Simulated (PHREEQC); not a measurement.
0.53 g of hydrous ferric oxide (600 m²/g; 0.2 weak and 0.005 strong sites per Fe, Dzombak-Morel constants, diffuse double layer) in 1 kg of water with 0.001 mol/kgw of an inert sodium salt and 4.2e-06 mol CdCl2, at 25 °C; the pH is set by adding NaOH or the inert anion's acid. Oxygen is held at 0.21 atm. CO2 from the air is kept out. Nothing may precipitate in this run.

Base run: PHREEQC, ion-association model, wateq4f.dat. Each further column changes one thing. The table gives surface potential ψ (mV).

```
pH   base  background salt from 0.001 to 0.0001 mol/kgw  oxide from 0.53 to 2.7 g/kgw  0.00016 mol/kgw Ag2SO4 added
---  ----  --------------------------------------------  ----------------------------  ----------------------------
3     231                                             …                           221                             …
4     209                                           220                           203                             …
5.5   145                                           151                           144                             …
6.5    92                                             …                            92                             …
7.5    36                                            36                             …                            34
8.5   -22                                           -23                           -22                           -22
10   -107                                          -109                          -107                          -104
11   -154                                          -158                          -154                          -149
```

Problem. What belongs in the gaps?

Solution. 
- 3, background salt from 0.001 to 0.0001 mol/kgw: 238
- 3, 0.00016 mol/kgw Ag2SO4 added: 215
- 4, 0.00016 mol/kgw Ag2SO4 added: 190
- 5.5, 0.00016 mol/kgw Ag2SO4 added: 120
- 6.5, background salt from 0.001 to 0.0001 mol/kgw: 94
- 6.5, 0.00016 mol/kgw Ag2SO4 added: 75
- 7.5, oxide from 0.53 to 2.7 g/kgw: 35

The oxide is taken as insoluble; below pH 4 it would dissolve. In at least one series the solution becomes supersaturated in solids that the run did not let form, among them Cerargyrite.
